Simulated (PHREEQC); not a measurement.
Model water analysis in mmol/kgw, 20 °C, pH 7.03, pe 8.9: Na 127; K 1.28; Ca 4.52; Mg 8.87; Cl 130; S(6) 6.02; Alkalinity (meq/kgw) 6.43; Cu(2) 0.0637; Cd 0.247; Ba 0.02; Ni 0.335.

Valence states are taken as typed.

Model: ion-association model, wateq4f.dat, run in PHREEQC.

This is a speciation only: nothing precipitates in the calculation.

**Question.** What charge-balance error does the model give?

**Answer.** charge-balance error 2.7 %.

**Question.** In which forms is S present?

**Answer.** SO4-2 68 %, NaSO4- 13 %, MgSO4 12 %, CaSO4 5.6 % of the S.

Saturation is exceeded, for instance for Barite, Otavite; the values hold only as long as no solid forms. Species that the database lacks are ignored. The database's constant for dissolved Cu(OH)2 is higher than later reviews accept. The database's nickel carbonate constants are estimates that later reviews lower a good deal.
